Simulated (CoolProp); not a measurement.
The fluid at 347.09 K and 0.666 MPa (stagnation) flows isentropically through a choked orifice. The same conditions are run with several fluids, on thermodynamics alone (safety and materials aside).

Model: reference Helmholtz-energy equation of state of each fluid (R227EA: Lemmon 2016; R13: Platzer 1990; CHF3 (R23): Penoncello 2003; R1234ze(E): Thol 2016; R125: Lemmon 2005), in CoolProp. The equations of Platzer and Polt are older, rougher fits.

Question: Rank R227EA, R13, CHF3 (R23), R1234ze(E), R125 by throat to inlet pressure ratio, highest first.

Answer: R227EA (0.606), R1234ze(E) (0.598), R125 (0.592), R13 (0.580), CHF3 (R23) (0.569)

| fluid | mass flux (kg/(m² s)) | throat temperature (K) |
|---|---|---|
| R227EA | 3270 | 335.5 |
| R13 | 2580 | 324.7 |
| CHF3 (R23) | 2140 | 317.5 |
| R1234ze(E) | 2700 | 331.4 |
| R125 | 2740 | 331.2 |
